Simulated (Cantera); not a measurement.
# Thermodynamics of thermal oxidation and active oxidation of silicon, feed Si + O₂ + N₂

Feed: 1 mol Si, a varied amount of O₂, 3.1 mol N₂, held at 11.0 Pa.

Equilibrium computed with Cantera from the NASA thermochemical tables; the gas is ideal and each condensed phase is pure. Candidate condensed phases: Si, SiO₂, Si₂N₂O, Si₃N₄; 16 gas species. N₂ is the only nitrogen source here; it is nearly inert below about 1500 K, so the nitride shown seldom forms there in practice. Mutual solubility and eutectic melting of coexisting phases are not modelled. The tables hold silica as quartz up to 1696 K and as liquid above; real silica turns to tridymite and cristobalite and melts near 1996 K. Rates play no part.

Stable condensed phases:

```
T in K \ n(O₂) in mol
         0.056  0.12  0.19  0.26  0.32  0.39  0.46  0.53
   2200      A     A     A     A     A     A     A     A
   2100      A     A     A     A     A     A     A     A
   2000      A     A     A     A     A     A     A     A
   1900      B     B     B     A     A     A     A     C
   1800      B     B     B     B     B     B     A     C
   1700      B     B     B     B     B     B     B     C
   1600      B     B     B     B     B     B     B     C
   1500      D     D     D     E     E     E     E     C
   1400      D     D     D     E     F     F     F     F
   1300      D     D     D     F     F     F     F     F
   1200      D     D     D     F     F     F     F     F
   1100      D     D     D     F     F     F     F     F
   1000      D     D     D     F     F     F     F     F
    900      D     D     D     F     F     F     F     F
```

A: gas only; B: Si; C: SiO₂; D: Si₂N₂O + Si₃N₄; E: Si₂N₂O; F: SiO₂ + Si₂N₂O.
